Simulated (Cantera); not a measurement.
A freely propagating, adiabatic, planar premixed flame of CH₄ : H₂ : O₂ : N₂ : CO₂ = 1 : 0.061 : 2.23 : 8.39 : 0.73 (molar parts), equivalence ratio 0.91, unburnt at 500 K and 150000 Pa; mixture-averaged transport, grid criteria slope 0.08 and curve 0.16, no radiation.

Model: GRI-Mech 3.0 (53 species, 325 reactions), integrated in Cantera. Burning velocities carry a grid error of a few per cent, more on coarse grids.

**Question.** Predict: laminar burning velocity; thermal thickness; peak x(CH₂CO); peak x(H₂O₂); peak x(CO).

**Answer.** 
* **laminar burning velocity**: 52.1 cm/s
* **thermal thickness**: 0.353 mm
* **peak x(CH₂CO)**: 9.57e-5
* **peak x(H₂O₂)**: 2.73e-5
* **peak x(CO)**: 0.0395
